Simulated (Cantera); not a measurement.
Input: 1 mol Si, 2.3 mol CO, a varied amount of O₂, held at 13.3 mbar.

These are equilibrium values from Cantera (NASA tables, ideal gas, pure condensed phases), not measurements of a reactor. Candidate condensed phases: C, Si, SiC, SiO₂; 20 gas species. The tables hold silica as quartz up to 1696 K and as liquid above; real silica turns to tridymite and cristobalite and melts near 1996 K. Kinetics and transport are ignored.

**Question.** What condenses at these points (T in °C, n(O₂) in mol): (1027, 0.36); (927, 1.5); (827, 0.18); (627, 0.12); (727, 0.36)?

**Answer.** 
```tsv
T (°C)	n(O₂) in mol	condensed phases	Si condensed (%)
1027	0.36	C + SiO₂	100.0
927	1.5	SiO₂	100.0
827	0.18	C + SiO₂	100.0
627	0.12	C + SiO₂	100.0
727	0.36	C + SiO₂	100.0
```
